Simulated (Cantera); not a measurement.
An adiabatic, constant-pressure homogeneous reactor starts with CH4 : H2 : O2 : N2 = 1 : 1.4 : 7.11 : 26.7 (molar parts), at 1225 K and 29.6 atm. Integrator tolerance rtol = 1e-08.

Computed with Cantera and GRI-Mech 3.0 (53 species, 325 reactions). The pressure lies above the range GRI-Mech 3.0 was tuned for (to about 10 atm).

Task: What does this change do: 0.44 parts CO2 added?

Result: 
| quantity | before | after |
|---|---|---|
| time of steepest temperature rise | 0.185 ms | 0.189 ms |
| temperature at 4.00 s | 2072 K | 2057 K |
| equilibrium temperature | 2072 K | 2057 K |
| x(CH4) at 4.00 s | <1e-12 (gas-phase equilibrium <1e-12) | <1e-12 (gas-phase equilibrium <1e-12) |
| x(H2) at 4.00 s | 2.45e-5 (gas-phase equilibrium 2.45e-5) | 2.19e-5 (gas-phase equilibrium 2.19e-5) |
| x(O2) at 4.00 s | 0.120 (gas-phase equilibrium 0.120) | 0.119 (gas-phase equilibrium 0.119) |
| x(CH2O) at 4.00 s | <1e-12 (gas-phase equilibrium <1e-12) | <1e-12 (gas-phase equilibrium <1e-12) |
| x(H2O2) at 4.00 s | 4.23e-7 (gas-phase equilibrium 4.23e-7) | 3.96e-7 (gas-phase equilibrium 3.96e-7) |
| x(CO) at 4.00 s | 3.51e-5 (gas-phase equilibrium 3.51e-5) | 4.46e-5 (gas-phase equilibrium 4.46e-5) |
| x(HCN) at 4.00 s | <1e-12 (gas-phase equilibrium <1e-12) | <1e-12 (gas-phase equilibrium <1e-12) |
